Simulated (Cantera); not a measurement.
Cantera run:

```python
import numpy as np
import cantera as ct

gas_names = """
    H2 CHF3 C2H2,acetylene CH2F2 C3H8 C2H6 CH4 C2F4 HF
""".split()
cond_names = """
    C(gr)
""".split()


def load(file, names, dense=False):
    # The tables refer to 1 bar. Condensed volumes are neglected.
    table = {s.name: s for s in ct.Species.list_from_file(file)}
    out = []
    for n in names:
        d = dict(table[n].input_data)
        d["thermo"] = dict(d["thermo"], **{"reference-pressure": 1e5})
        if dense:
            d["equation-of-state"] = {"model": "constant-volume", "density": "1e6 g/cm^3"}
        out.append(ct.Species.from_dict(d))
    return out


species = {s.name: s for s in load("nasa_gas.yaml", gas_names) + load("nasa_condensed.yaml", cond_names)}
# Each term lists the table entries of one substance; the one whose range holds T is used.
reactions = {
    '3 H2(g) + 4 CHF3(g) + C2H2(g) = 6 CH2F2(g)':
        [(-3, ['H2']), (-4, ['CHF3']), (-1, ['C2H2,acetylene']), (6, ['CH2F2'])],
    '4 C3H8(g) = C2H2(g) + 5 C2H6(g)':
        [(-4, ['C3H8']), (1, ['C2H2,acetylene']), (5, ['C2H6'])],
    'CH4(g) + C2F4(g) = 3 C + 4 HF(g)':
        [(-1, ['CH4']), (-1, ['C2F4']), (3, ['C(gr)']), (4, ['HF'])],
}


def pick(names, T):
    return next(species[n] for n in names if species[n].thermo.min_temp <= T <= species[n].thermo.max_temp)


results = []
for label, terms in reactions.items():
    print(label)
    print("     T/K   dH/kJ  dS/(J/K)   dG/kJ   log10 K")
    for T in [1398, 1423, 1448, 1473, 1498, 1523, 1548, 1573, 1598]:
        used = [(nu, pick(names, T)) for nu, names in terms]
        dH = sum(nu * s.thermo.h(T) for nu, s in used) / 1e6
        dS = sum(nu * s.thermo.s(T) for nu, s in used) / 1e3
        dG = dH - T * dS / 1e3
        logK = -dG * 1e6 / (ct.gas_constant * T * np.log(10))
        results.append((label, T, dH, dS, dG, logK, [s.name for _, s in used]))
        print(f"{T:8g} {dH:8.1f} {dS:8.1f} {dG:8.1f} {logK:8.2f}")
```

Output:

```
3 H2(g) + 4 CHF3(g) + C2H2(g) = 6 CH2F2(g)
     T/K   dH/kJ  dS/(J/K)   dG/kJ   log10 K
    1398   -212.5   -225.5    102.8    -3.84
    1423   -212.6   -225.6    108.4    -3.98
    1448   -212.8   -225.7    114.1    -4.12
    1473   -212.9   -225.8    119.7    -4.25
    1498   -213.0   -225.9    125.4    -4.37
    1523   -213.1   -226.0    131.0    -4.49
    1548   -213.2   -226.0    136.7    -4.61
    1573   -213.3   -226.1    142.3    -4.73
    1598   -213.3   -226.1    148.0    -4.84
4 C3H8(g) = C2H2(g) + 5 C2H6(g)
     T/K   dH/kJ  dS/(J/K)   dG/kJ   log10 K
    1398    213.9    252.0   -138.4     5.17
    1423    213.4    251.7   -144.7     5.31
    1448    213.0    251.4   -151.0     5.45
    1473    212.6    251.1   -157.3     5.58
    1498    212.1    250.8   -163.5     5.70
    1523    211.7    250.5   -169.8     5.82
    1548    211.2    250.2   -176.0     5.94
    1573    210.8    249.9   -182.3     6.05
    1598    210.3    249.6   -188.5     6.16
CH4(g) + C2F4(g) = 3 C + 4 HF(g)
     T/K   dH/kJ  dS/(J/K)   dG/kJ   log10 K
    1398   -357.4    234.0   -684.5    25.58
    1423   -357.8    233.7   -690.4    25.34
    1448   -358.2    233.5   -696.2    25.11
    1473   -358.6    233.2   -702.1    24.90
    1498   -359.0    232.9   -707.9    24.68
    1523   -359.4    232.6   -713.7    24.48
    1548   -359.8    232.4   -719.5    24.28
    1573   -360.2    232.1   -725.3    24.09
    1598   -360.6    231.8   -731.1    23.90
```

Source: NASA polynomial tables (part measured, part estimated), evaluated in Cantera. The tables' values for C2F4 are old estimates. Condensed species are held in their standard states even where they would react or evaporate.
